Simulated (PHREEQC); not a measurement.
Predominance of Cu at 25 °C: total Cu 0.0002 mol/kgw, C(4) 0.0049, in an inert sodium salt; pH is set by adding NaOH or an inert acid, and the ionic strength runs from 0.016 to 0.16 mol/kgw over the map. No CO2 enters from the air. The second axis is pe, inside the stability field of water, with full redox equilibrium; C(-4) is shut off. Only these solids could form: Tenorite, Malachite, CuMetal, Cuprite.  Each point names the form that holds most of the Cu.

Model: ion-association model, wateq4f.dat, run in PHREEQC.

**Question.** Which form predominates at each of these points? (1) pH 3, pe 10 (Eh 0.59 V); (2) pH 1, pe 18 (Eh 1.06 V); (3) pH 6, pe -2 (Eh -0.12 V); (4) pH 13, pe 7 (Eh 0.41 V).

**Answer.** (1) Cu+2; (2) Cu+2; (3) CuMetal (solid); (4) Tenorite (solid).

Phases and species missing from the database can't appear, and slow reactions may keep a real system off this map.
